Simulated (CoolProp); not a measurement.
CHF3 (R23) at 298.15 K and 2.52 MPa is throttled through a valve to 1.3 MPa with no heat exchange. Each further row changes one setting.

Model: reference Helmholtz-energy equation of state, Penoncello 2003, in CoolProp.

```
case                      temperature change (K)  final density (kg/m³)
------------------------  ----------------------  ---------------------
as stated                                  -17.7                      …
outlet pressure 0.39 MPa                       …                      …
outlet pressure 1.69 MPa                   -11.7                   59.6
```

Problem. Fill in the missing entries.

Solution. 
- as stated, final density (kg/m³): 45.1
- outlet pressure 0.39 MPa, temperature change (K): -33.3
- outlet pressure 0.39 MPa, final density (kg/m³): 13.0
